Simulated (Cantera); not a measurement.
A perfectly stirred reactor is fed with C2H4 : O2 : N2 = 1 : 4.76 : 21.9 (molar parts), at 1.00 atm; it is adiabatic with a 525 K inlet, and is followed from long to short residence time, starting on the burning branch (τ in s: 0.16, 0.071, 0.031, 0.014, 0.006, 0.0026, 0.0011, 0.0005, 0.00022, 9.5e-05, 4.2e-05).

Cantera simulation using GRI-Mech 3.0 (53 species, 325 reactions); the numbers are that mechanism's predictions, not measurements. GRI-Mech 3.0 was tuned for natural gas; its chemistry of ethylene as a main component is partial and can be far from experiment.

Question: What does this change do: O2 4.76 to 7.6 parts?

Answer: 
```csv
quantity,before,after
"blow-out, bracketed by the residence times tried","burning at 95.0 µs, out at 42.0 µs","burning at 0.220 ms, out at 95.0 µs"
x(C2H4) at τ = 0.160 s,2.95e-6,4.04e-6
x(O2) at τ = 0.160 s,0.0635,0.151
x(H) at τ = 0.160 s,2.52e-5,7.81e-6
x(CO) at τ = 0.160 s,0.000552,0.000261
x(CH2CO) at τ = 0.160 s,1.43e-6,2.70e-6
x(C2H4) at τ = 2.60 ms,3.25e-5,4.05e-5
x(O2) at τ = 2.60 ms,0.0652,0.151
x(H) at τ = 2.60 ms,0.000937,0.000338
x(CO) at τ = 2.60 ms,0.00612,0.00381
x(CH2CO) at τ = 2.60 ms,2.08e-5,3.16e-5
```
